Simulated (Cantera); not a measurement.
# Silicon carbide growth: (CH3)2SiCl2 + HCl + H2 + C2H4

A closed system holds: 1 mol (CH3)2SiCl2, 0.37 mol HCl, a varied amount of H2, 0.0078 mol C2H4, at 0.133 bar.

These are equilibrium values from Cantera (NASA tables, ideal gas, pure condensed phases), not measurements of a reactor. Candidate condensed phases: C, C6H6, C7H8, C8H18, Si, SiC; 109 gas species. The feed counts by its element totals alone. The tables' values for SiCl3 are old estimates. Kinetics and transport are ignored.

Question: Map the stable condensed phases over T = 923, 1023, 1123, 1223, 1323, 1423, 1523, 1623, 1723, 1823, 1923, 2023, 2123, 2223 K and n(H2) in mol = 75, 95, 120, 150, 190, 240, 300, 370.

Answer: 
```
T in K \ n(H2) in mol
          75  95 120 150 190 240 300 370
   2223    A   A   A   A   A   B   B   B
   2123    A   A   A   A   A   A   A   B
   2023    A   A   A   A   A   A   A   A
   1923    A   A   A   A   A   A   A   A
   1823    A   A   A   A   A   A   A   A
   1723    A   A   A   A   A   A   A   A
   1623    A   A   A   A   A   A   A   A
   1523    A   A   A   A   A   A   A   A
   1423    A   A   A   A   A   A   A   A
   1323    A   A   A   A   A   A   A   A
   1223    A   A   A   A   A   A   A   A
   1123    A   A   A   A   A   A   B   B
   1023    A   A   B   B   B   B   B   B
    923    B   B   B   B   B   B   B   B
```
A: C + SiC; B: SiC.
